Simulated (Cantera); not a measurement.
Input: 1 mol n-butane, 0.26 mol NH₃, 0.69 mol H₂, equilibrated at 1352 °C and 22.5 Torr.

Method: chemical equilibrium by Gibbs-energy minimisation in Cantera with the NASA 1993 tables (ideal gas, pure condensed phases). Candidate condensed phases: C, C₆H₆, C₇H₈, C₈H₁₈; 92 gas species. Rates play no part.

Base state: H₂ 0.978, N₂ 0.0208, H 0.000403, HCN 0.000340, CH₄ 4.22e-5, C₂H₂ (acetylene) 3.48e-5 (mole fractions); condensed: C(graphite).

What changes in the equilibrium state with this change: n-butane replaced by CO?


| species | before | after |
|---|---|---|
| H₂ | 0.978 | 0.488 |
| CO | 0 | 0.452 |
| N₂ | 0.0208 | 0.0588 |
| H₂O | 0 | 4.05e-5 |
| CO₂ | 0 | 1.21e-5 |
| C(graphite), mol | 4.00 | 0 |
Further candidate phases: H₂O.
